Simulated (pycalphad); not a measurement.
Source of the numbers: pycalphad with the COST 507 light-alloy database (1999); pressure 1 atm. The data set is of 1999 and partly superseded. Phase fractions are per mole of atoms.

### Question
Give the equilibrium state of Mg-1.91Cu-0.7985Si (wt.%) at 425 K.

### Answer
```
T = 425.00 K, P = 101325 Pa, N = 1 mol of atoms
G = -15087 J/mol, H = 2581 J/mol, S = 41.57 J/(mol K)  (SER reference)
chemical potentials (J/mol): Mg -14490, Cu -42509, Si -70168
phase             fraction      x(Mg)      x(Cu)      x(Si)
HCP_A3              0.9568     1.0000   7.71e-07   1.96e-12
CUMG2               0.0222     0.6667     0.3333       none
MG2SI               0.0210     0.6667       none     0.3333
```

### Question
Give the equilibrium state of Mg-1.91Cu-0.7985Si (wt.%) at 875 K.

### Answer
```
T = 875.00 K, P = 101325 Pa, N = 1 mol of atoms
G = -38948 J/mol, H = 16968 J/mol, S = 63.90 J/(mol K)  (SER reference)
chemical potentials (J/mol): Mg -38334, Cu -81142, Si -80783
phase             fraction      x(Mg)      x(Cu)      x(Si)
HCP_A3              0.8316     0.9998   0.000165   1.52e-05
LIQUID              0.1550     0.9370     0.0469     0.0162
MG2SI               0.0134     0.6667       none     0.3333
```

Database names, with the compositions (at.%) that they take in these runs: MG2SI: Mg 67 Si 33; CUMG2: Mg 67 Cu 33. HCP_A3 is hcp. An entry "none" or "no" means that the model of the phase leaves that element out.
